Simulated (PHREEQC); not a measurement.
PHREEQC input (ion-association model, wateq4f.dat):

```
SOLUTION 1
  temp 25
  units mol/kgw
  pH 7 charge
  Cl 0.055
  S(6) 0.00233
  Ni 0.00023
  Mn(2) 0.0021
END
```

Output (species under 1e-08 mol/kgw left out):

```
Initial solution 1.

-----------------------------Solution composition------------------------------

	Elements           Molality       Moles

	Cl                5.500e-02   5.500e-02
	Mn(2)             2.100e-03   2.100e-03
	Ni                2.300e-04   2.300e-04
	S(6)              2.330e-03   2.330e-03

----------------------------Description of solution----------------------------

                                       pH  =   1.345      Charge balance
                                       pe  =   4.000
                        Activity of water  =   0.998
                 Ionic strength (mol/kgw)  =   6.050e-02
                       Mass of water (kg)  =   1.000e+00
                 Total alkalinity (eq/kg)  =  -5.500e-02
                       Temperature (°C)  =  25.00
                  Electrical balance (eq)  =  -1.735e-18
 Percent error, 100*(Cat-|An|)/(Cat+|An|)  =  -0.00
                               Iterations  =   9
                                  Total H  = 1.110674e+02
                                  Total O  = 5.551554e+01

----------------------------Distribution of species----------------------------

                                               Log       Log       Log    mole V
   Species          Molality    Activity  Molality  Activity     Gamma  cm³/mol

   H+              5.340e-02   4.517e-02    -1.272    -1.345    -0.073      0.00
   H2O             5.551e+01   9.981e-01     1.744    -0.001     0.000     18.07
Cl            5.500e-02
   Cl-             5.479e-02   4.383e-02    -1.261    -1.358    -0.097     (0)
   MnCl+           1.879e-04   1.529e-04    -3.726    -3.816    -0.089     (0)
   NiCl+           1.235e-05   1.001e-05    -4.908    -5.000    -0.091     (0)
   MnCl2           2.886e-06   2.926e-06    -5.540    -5.534     0.006     (0)
   NiCl2           1.570e-06   1.592e-06    -5.804    -5.798     0.006     (0)
   MnCl3-          4.340e-08   3.533e-08    -7.363    -7.452    -0.089     (0)
Mn(2)         2.100e-03
   Mn+2            1.865e-03   8.564e-04    -2.729    -3.067    -0.338     (0)
   MnCl+           1.879e-04   1.529e-04    -3.726    -3.816    -0.089     (0)
   MnSO4           4.438e-05   4.500e-05    -4.353    -4.347     0.006     (0)
   MnCl2           2.886e-06   2.926e-06    -5.540    -5.534     0.006     (0)
   MnCl3-          4.340e-08   3.533e-08    -7.363    -7.452    -0.089     (0)
Ni            2.300e-04
   Ni+2            2.109e-04   9.087e-05    -3.676    -4.042    -0.366     (0)
   NiCl+           1.235e-05   1.001e-05    -4.908    -5.000    -0.091     (0)
   NiSO4           5.163e-06   5.235e-06    -5.287    -5.281     0.006     (0)
   NiCl2           1.570e-06   1.592e-06    -5.804    -5.798     0.006     (0)
S(6)          2.330e-03
   HSO4-           1.604e-03   1.298e-03    -2.795    -2.887    -0.092     (0)
   SO4-2           6.766e-04   2.955e-04    -3.170    -3.529    -0.360     (0)
   MnSO4           4.438e-05   4.500e-05    -4.353    -4.347     0.006     (0)
   NiSO4           5.163e-06   5.235e-06    -5.287    -5.281     0.006     (0)

------------------------------Saturation indices-------------------------------

  Phase               SI** log IAP   log K(298 K,   1 atm)

  Birnessite      -33.29     10.31   43.60  MnO2
  Bunsenite       -13.80     -1.35   12.45  NiO
  H2(g)           -10.69    -13.84   -3.15  H2
  H2O(g)           -1.51     -0.00    1.51  H2O
  Hausmannite     -51.47      9.56   61.03  Mn3O4
  Manganite       -20.37      4.97   25.34  MnOOH
  MnCl2:4H2O       -8.50     -5.79    2.71  MnCl2:4H2O
  MnSO4            -9.27     -6.60    2.67  MnSO4
  Morenosite       -5.22     -7.58   -2.36  NiSO4:7H2O
  Ni(OH)2         -12.15     -1.35   10.80  Ni(OH)2
  Ni4(OH)6SO4     -43.63    -11.63   32.00  Ni4(OH)6SO4
  Nsutite         -32.25     10.31   42.56  MnO2
  O2(g)           -61.81    -64.70   -2.89  O2
  Pyrochroite     -15.58     -0.38   15.20  Mn(OH)2
  Pyrolusite      -31.07     10.31   41.38  MnO2
  Retgersite       -5.54     -7.58   -2.04  NiSO4:6H2O

**For a gas, SI = log10(fugacity). Fugacity = pressure * phi / 1 atm.
  For ideal gases, phi = 1.
```

No solid was allowed to form. Rows of some solids may be left out of the saturation table. The pe isn't typed and stays at its default of 4, so the indices of metals, sulfur and redox gases mean little.
